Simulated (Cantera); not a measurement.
Input: 1 mol Ti(OiPr)4, 0.086 mol C3H8, 19 mol N2, 100 mol H2, at 1250 K and 10.0 mbar.

These are equilibrium values from Cantera (NASA tables, ideal gas, pure condensed phases), not measurements of a reactor. Candidate condensed phases: C, C6H6, C7H8, C8H18, H2O, Ti, TiC, TiN, TiO, TiO2, Ti2O3, Ti3O5, Ti4O7; 139 gas species. The feed counts by its element totals alone. TiN: taken at fixed stoichiometry. Kinetics and transport are ignored.

Base state: H2 0.835, N2 0.135, CO 0.0292, CH4 7.67e-5, HCN 4.26e-5 (mole fractions); condensed: C(graphite) + TiN(s).

Question: What changes in the equilibrium state with this change: pressure from 10.0 mbar to 0.133 bar?

Answer: 
| species | before | after |
|---|---|---|
| H2 | 0.835 | 0.834 |
| N2 | 0.135 | 0.135 |
| CO | 0.0292 | 0.0292 |
| CH4 | 7.67e-5 | 0.00102 |
| H2O | 3.68e-6 | 4.89e-5 |
| HCN | 4.26e-5 | 4.26e-5 |
| C(graphite), mol | 8.24 | 8.12 |
| TiN(s), mol | 1.00 | 1.00 |
